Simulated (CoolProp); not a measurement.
The fluid at 386.67 K and 8.49 MPa is throttled through a valve to 2.42 MPa with no heat exchange. The same conditions are run with several fluids, on thermodynamics alone (safety and materials aside).

Model: reference Helmholtz-energy equation of state of each fluid (R13: Platzer 1990; R1234ze(E): Thol 2016; R1123: Akasaka 2020; CHF3 (R23): Penoncello 2003; nitrogen: Span 2000), in CoolProp. The equations of Platzer and Polt are older, rougher fits.

### Question
Rank R13, R1234ze(E), R1123, CHF3 (R23), nitrogen by temperature change (K), highest first.

### Answer
nitrogen (-5.5), R1234ze(E) (-24.6), CHF3 (R23) (-40.1), R13 (-40.7), R1123 (-53.1)

```json
[
 {"fluid": "R13", "final phase": "gas", "final density (kg/m³)": "103"},
 {"fluid": "R1234ze(E)", "final phase": "two-phase, vapour fraction 0.332", "final density (kg/m³)": "345"},
 {"fluid": "R1123", "final phase": "gas", "final density (kg/m³)": "90.7"},
 {"fluid": "CHF3 (R23)", "final phase": "gas", "final density (kg/m³)": "66.3"},
 {"fluid": "nitrogen", "final phase": "gas", "final density (kg/m³)": "21.3"}
]
```
